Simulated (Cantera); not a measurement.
A freely propagating, adiabatic, planar premixed flame of 6.70 % C2H6, 19.6 % O2, 73.7 % N2, unburnt at 550 K and 0.132 atm; multicomponent+Soret transport, grid criteria slope 0.08 and curve 0.16, no radiation.

Computed with Cantera and GRI-Mech 3.0 (53 species, 325 reactions). Burning velocities carry a grid error of a few per cent, more on coarse grids.

x: mole fraction of selected species; z is measured from the peak of heat release.

```json
[
 {"z (mm)": "-5.71", "T (K)": "550", "u (m/s)": "1.43", "x C2H6": "0.0670", "x O2": "0.195", "x CH2O": "1.50e-7", "x NO": "<1e-8", "x C2H4": "…", "x H": "<1e-8"},
 {"z (mm)": "-3.81", "T (K)": "551", "u (m/s)": "1.43", "x C2H6": "0.0668", "x O2": "0.195", "x CH2O": "2.70e-6", "x NO": "<1e-8", "x C2H4": "…", "x H": "<1e-8"},
 {"z (mm)": "-2.86", "T (K)": "558", "u (m/s)": "1.46", "x C2H6": "0.0666", "x O2": "0.194", "x CH2O": "1.75e-5", "x NO": "2.16e-8", "x C2H4": "…", "x H": "9.67e-8"},
 {"z (mm)": "-1.90", "T (K)": "609", "u (m/s)": "1.60", "x C2H6": "0.0654", "x O2": "0.189", "x CH2O": "0.000197", "x NO": "2.10e-7", "x C2H4": "…", "x H": "1.96e-6"},
 {"z (mm)": "-0.952", "T (K)": "998", "u (m/s)": "2.71", "x C2H6": "0.0481", "x O2": "0.153", "x CH2O": "0.00182", "x NO": "2.64e-6", "x C2H4": "…", "x H": "0.000104"},
 {"z (mm)": "-0.476", "T (K)": "1409", "u (m/s)": "3.95", "x C2H6": "0.0203", "x O2": "0.108", "x CH2O": "0.00219", "x NO": "6.59e-6", "x C2H4": "…", "x H": "0.00104"},
 {"z (mm)": "0", "T (K)": "1790", "u (m/s)": "5.14", "x C2H6": "0.00151", "x O2": "0.0594", "x CH2O": "0.000990", "x NO": "1.40e-5", "x C2H4": "…", "x H": "0.00551"},
 {"z (mm)": "0.476", "T (K)": "1964", "u (m/s)": "5.68", "x C2H6": "1.02e-5", "x O2": "0.0296", "x CH2O": "0.000176", "x NO": "2.53e-5", "x C2H4": "…", "x H": "0.0113"},
 {"z (mm)": "0.952", "T (K)": "2005", "u (m/s)": "5.79", "x C2H6": "1.46e-8", "x O2": "0.0171", "x CH2O": "1.58e-5", "x NO": "3.47e-5", "x C2H4": "…", "x H": "0.0151"},
 {"z (mm)": "1.90", "T (K)": "2024", "u (m/s)": "5.82", "x C2H6": "<1e-8", "x O2": "0.0106", "x CH2O": "7.99e-8", "x NO": "4.27e-5", "x C2H4": "<1e-8", "x H": "0.0177"},
 {"z (mm)": "3.81", "T (K)": "2037", "u (m/s)": "5.84", "x C2H6": "<1e-8", "x O2": "0.00893", "x CH2O": "<1e-8", "x NO": "4.66e-5", "x C2H4": "<1e-8", "x H": "0.0182"},
 {"z (mm)": "7.62", "T (K)": "2053", "u (m/s)": "5.87", "x C2H6": "<1e-8", "x O2": "0.00837", "x CH2O": "<1e-8", "x NO": "5.08e-5", "x C2H4": "<1e-8", "x H": "0.0174"},
 {"z (mm)": "15.2", "T (K)": "2079", "u (m/s)": "5.94", "x C2H6": "<1e-8", "x O2": "0.00772", "x CH2O": "<1e-8", "x NO": "5.91e-5", "x C2H4": "<1e-8", "x H": "0.0158"}
]
```

Fill in the missing entries.


- -5.71, x C2H4: 2.86e-7
- -3.81, x C2H4: 5.18e-6
- -2.86, x C2H4: 3.39e-5
- -1.90, x C2H4: 0.000394
- -0.952, x C2H4: 0.00400
- -0.476, x C2H4: 0.00683
- 0, x C2H4: 0.00335
- 0.476, x C2H4: 0.000278
- 0.952, x C2H4: 8.13e-6
